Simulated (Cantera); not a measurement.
# Ignition delay

Mixture: 6.18 % C2H4, 19.7 % O2, 74.1 % N2, at 4.93 atm, adiabatic and at constant pressure. Ignition delay is the time to a rise of 400 K.

Model: GRI-Mech 3.0 (53 species, 325 reactions), integrated in Cantera. GRI-Mech 3.0 was tuned for natural gas; its chemistry of ethylene as a main component is partial and can be far from experiment.

```
T0 (K)  delay (ms)
------  ----------
1123          6.13
1223         0.419
1323        0.0486
1423        0.0147
1523       0.00766
1623       0.00486
1723       0.00341
1823       0.00253
1923       0.00196
2023       0.00155
```

```yaml
apparent activation energy between 1823 and 2023 K: 75 kJ/mol
```
